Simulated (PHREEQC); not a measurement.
**Ultrapure water in contact with air or piping (model solution)**

Model water analysis in mg/kgw, 60 °C, pH 5.97, pe 12.6:

```tsv
constituent	mg/kgw
Na	0.0345
K	0.368
Ca	0.0983
Mg	0.0378
Cl	0.358
S(6) as SO4	0.312
Alkalinity as HCO3	0.16
Br	0.00026
Pb	0.00607
Li	0.00113
Cd	0.00741
Zn	0.00375
Cu(2)	0.0172
```

Valence states are taken as typed.

Equilibrium calculation in PHREEQC: ion-association model, wateq4f.dat.

Give the saturation index SI = log(IAP/K) of Cu(OH)2 (Cu(OH)2), Malachite (Cu2(OH)2CO3), Pb(OH)2 (Pb(OH)2), Tenorite (CuO), Cerrusite (PbCO3), before anything precipitates. Which could form?

Cu(OH)2 -2.12; Malachite -4.35; Pb(OH)2 -2.69; Tenorite -1.10; Cerrusite -4.42. All of them are undersaturated. (pH 5.97.)

Constants without temperature data keep their 25 °C values here.
